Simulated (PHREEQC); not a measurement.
H3PO4 is added in steps, without added water, to 1 kg of water holding 0.13 mol/kgw NH4HF2, 0.0074 mol/kgw (NH4)2SiF6 and 0.025 mol/kgw HCl, at 20 °C. Oxygen alone is held at its pressure in air (log pO2 = -0.68). No CO2 enters from the air. No solid was allowed to form.

Base run: PHREEQC, ion-association model, phreeqc.dat. Each further column changes one thing. The table gives pH.

```
H3PO4 added (mol)  base  Debye-Hückel limiting law  database wateq4f.dat  metal-ligand complexes left out  all activity coefficients set to 1
-----------------  ----  -------------------------  --------------------  -------------------------------  ----------------------------------
0                  2.78                       2.74                   ___                             2.78                                2.92
0.0525             2.43                       2.39                  2.63                             2.43                                2.56
0.0875             2.25                       2.22                  2.43                             2.25                                2.38
0.14               2.06                       2.03                   ___                             2.06                                2.17
0.1925             1.92                       1.89                   ___                             1.92                                2.03
0.2275             1.85                       1.82                  1.92                             1.85                                1.95
0.28               1.76                       1.73                  1.82                             1.76                                1.86
0.3325             1.69                       1.66                  1.73                             1.69                                1.79
0.3675             1.65                       1.62                  1.69                             1.65                                1.75
0.42               1.59                       1.57                   ___                             1.59                                1.69
0.4725             1.55                       1.53                  1.58                             1.55                                1.64
0.5075             1.52                       1.50                  1.55                             1.52                                1.61
0.56               1.48                       1.46                   ___                             1.48                                1.57
```

Problem. Complete the blanks.

Solution. 
- 0, database wateq4f.dat: 2.97
- 0.14, database wateq4f.dat: 2.19
- 0.1925, database wateq4f.dat: 2.01
- 0.42, database wateq4f.dat: 1.63
- 0.56, database wateq4f.dat: 1.51

SiF6-2 is the database's only silicon fluoride. wateq4f.dat counts part of the HF as a dimer, H2F2, which phreeqc.dat doesn't know; its constant is uncertain. H3PO4, which wateq4f.dat lacks, is added to it with the constant of phreeqc.dat. phreeqc.dat and wateq4f.dat share most of their constants, so their agreement is no independent check.
